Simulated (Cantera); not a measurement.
A perfectly stirred reactor is fed with C2H4 : O2 : N2 = 1 : 4.05 : 15.2 (molar parts), equivalence ratio 0.74, at 1.00 bar; it is adiabatic with a 600 K inlet, and is followed from long to short residence time, starting on the burning branch (τ in s: 0.027, 0.013, 0.0064, 0.0031, 0.0015, 0.00076, 0.00037, 0.00018, 8.9e-05, 4.4e-05, 2.2e-05, 1.1e-05, 5.2e-06).

Cantera simulation using GRI-Mech 3.0 (53 species, 325 reactions); the numbers are that mechanism's predictions, not measurements. GRI-Mech 3.0 was tuned for natural gas; its chemistry of ethylene as a main component is partial and can be far from experiment.

One state of this run: T (K) = 2223; x C2H4 = 5.46e-6; x O2 = 0.0533; x CH3 = 7.11e-7; x O = 0.00189; x NO2 = 4.36e-7; x C2H2 = 2.63e-6. x: mole fraction; the columns are a selection and need not sum to one.

Which value of τ (s) does it belong to?
A) 0.00018
B) 0.0064
C) 4.4e-5
D) 0.013

D, 0.013
